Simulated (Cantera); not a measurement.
Premixed flame

A freely propagating, adiabatic, planar premixed flame of 7.75 % C2H6, 19.4 % O2, 72.9 % N2, equivalence ratio 1.4, unburnt at 375 K and 1.00 atm; mixture-averaged transport, grid criteria slope 0.08 and curve 0.16, no radiation.

Computed with Cantera and GRI-Mech 3.0 (53 species, 325 reactions). Burning velocities carry a grid error of a few per cent, more on coarse grids.

```tsv
z (mm)	T (K)	u (m/s)	x C2H6	x O2	x CO	x HO2	x C2H2	x CH2
-1.40	375	0.400	0.0773	0.193	6.61e-6	5.83e-8	6.75e-8	<1e-8
-0.932	378	0.405	0.0770	0.192	9.14e-5	8.13e-7	1.25e-6	<1e-8
-0.699	392	0.423	0.0763	0.190	0.000561	5.28e-6	1.02e-5	<1e-8
-0.466	495	0.543	0.0729	0.179	0.00450	5.53e-5	0.000118	<1e-8
-0.233	979	1.12	0.0483	0.130	0.0290	0.000372	0.00108	2.27e-8
-0.117	1389	1.63	0.0197	0.0838	0.0561	0.000240	0.00246	3.31e-6
0	1752	2.10	0.00130	0.0373	0.0843	6.46e-5	0.00404	5.62e-5
0.117	1930	2.32	8.80e-6	0.0121	0.0944	7.92e-6	0.00223	5.53e-5
0.233	1988	2.39	1.36e-7	0.00364	0.0933	1.48e-6	0.000705	1.79e-5
0.466	2015	2.42	<1e-8	0.000515	0.0888	2.27e-7	7.64e-5	1.47e-6
0.932	2030	2.43	<1e-8	0.000172	0.0865	1.01e-7	2.17e-6	3.23e-8
1.86	2045	2.44	<1e-8	0.000102	0.0865	6.15e-8	1.79e-8	<1e-8
3.73	2060	2.46	<1e-8	4.85e-5	0.0869	2.89e-8	<1e-8	<1e-8
```
x: mole fraction of selected species; z is measured from the peak of heat release.

```yaml
laminar_burning_velocity: 39.9 cm/s
thermal_thickness: 0.466 mm
peak x(CO): 0.0946
peak x(HO2): 0.000373
peak x(C2H2): 0.00404
peak x(CH2): 7.13e-5
```
